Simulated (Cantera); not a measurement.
Input: 1 mol SiO2, a varied amount of H2, 0.96 mol H2O, equilibrated at 380000 Pa.

These are equilibrium values from Cantera (NASA tables, ideal gas, pure condensed phases), not measurements of a reactor. Candidate condensed phases: H2O, Si, SiO2; 18 gas species. The tables hold silica as quartz up to 1696 K and as liquid above; real silica turns to tridymite and cristobalite and melts near 1996 K. Gases not in the tables: Si(OH)4. Rates play no part.

### Question
What condenses at these points (T in °C, n(H2) in mol): (1400, 87); (1575, 2500); (1550, 270); (1575, 87)?

### Answer
| T (°C) | n(H2) in mol | condensed phases | Si condensed (%) |
|---|---|---|---|
| 1400 | 87 | SiO2 | 100.0 |
| 1575 | 2500 | gas only | 0.0 |
| 1550 | 270 | SiO2 | 93.6 |
| 1575 | 87 | SiO2 | 98.9 |
